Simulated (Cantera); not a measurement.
## Stirred combustor or abatement burner

A perfectly stirred reactor is fed with 5.65 % C2H4, 19.7 % O2, 74.1 % N2, 0.565 % H2, at 500000 Pa; it is adiabatic with a 625 K inlet, and is followed from long to short residence time, starting on the burning branch (τ in s: 0.49, 0.18, 0.065, 0.024, 0.0087, 0.0032, 0.0012, 0.00042, 0.00015, 5.6e-05, 2e-05).

Computed with Cantera and GRI-Mech 3.0 (53 species, 325 reactions). GRI-Mech 3.0 was tuned for natural gas; its chemistry of ethylene as a main component is partial and can be far from experiment.

```json
[
 {"τ (s)": "0.49", "T (K)": "2473", "x C2H4": "3.54e-8", "x O2": "0.0250", "x OH": "0.00557", "x CH2CO": "7.29e-9", "x CH3": "5.75e-9", "x H": "0.000413"},
 {"τ (s)": "0.18", "T (K)": "2473", "x C2H4": "9.59e-8", "x O2": "0.0251", "x OH": "0.00559", "x CH2CO": "1.99e-8", "x CH3": "1.56e-8", "x H": "0.000415"},
 {"τ (s)": "0.065", "T (K)": "2473", "x C2H4": "2.63e-7", "x O2": "0.0253", "x OH": "0.00563", "x CH2CO": "5.50e-8", "x CH3": "4.28e-8", "x H": "0.000421"},
 {"τ (s)": "0.024", "T (K)": "2473", "x C2H4": "6.97e-7", "x O2": "0.0259", "x OH": "0.00573", "x CH2CO": "1.49e-7", "x CH3": "1.14e-7", "x H": "0.000437"},
 {"τ (s)": "0.0087", "T (K)": "2471", "x C2H4": "1.84e-6", "x O2": "0.0269", "x OH": "0.00593", "x CH2CO": "4.14e-7", "x CH3": "3.02e-7", "x H": "0.000475"},
 {"τ (s)": "0.0032", "T (K)": "2462", "x C2H4": "4.64e-6", "x O2": "0.0282", "x OH": "0.00630", "x CH2CO": "1.14e-6", "x CH3": "7.64e-7", "x H": "0.000569"},
 {"τ (s)": "0.0012", "T (K)": "2437", "x C2H4": "1.08e-5", "x O2": "0.0299", "x OH": "0.00695", "x CH2CO": "3.14e-6", "x CH3": "1.79e-6", "x H": "0.000801"},
 {"τ (s)": "0.00042", "T (K)": "2385", "x C2H4": "2.46e-5", "x O2": "0.0326", "x OH": "0.00805", "x CH2CO": "9.27e-6", "x CH3": "4.10e-6", "x H": "0.00139"},
 {"τ (s)": "0.00015", "T (K)": "2305", "x C2H4": "5.27e-5", "x O2": "0.0362", "x OH": "0.00925", "x CH2CO": "2.55e-5", "x CH3": "8.93e-6", "x H": "0.00257"},
 {"τ (s)": "5.6e-5", "T (K)": "2208", "x C2H4": "0.000114", "x O2": "0.0406", "x OH": "0.0100", "x CH2CO": "6.28e-5", "x CH3": "1.94e-5", "x H": "0.00435"},
 {"τ (s)": "2.0e-5", "T (K)": "2084", "x C2H4": "0.000291", "x O2": "0.0473", "x OH": "0.00983", "x CH2CO": "0.000159", "x CH3": "4.80e-5", "x H": "0.00645"}
]
```
x: mole fraction; the columns are a selection and need not sum to one.
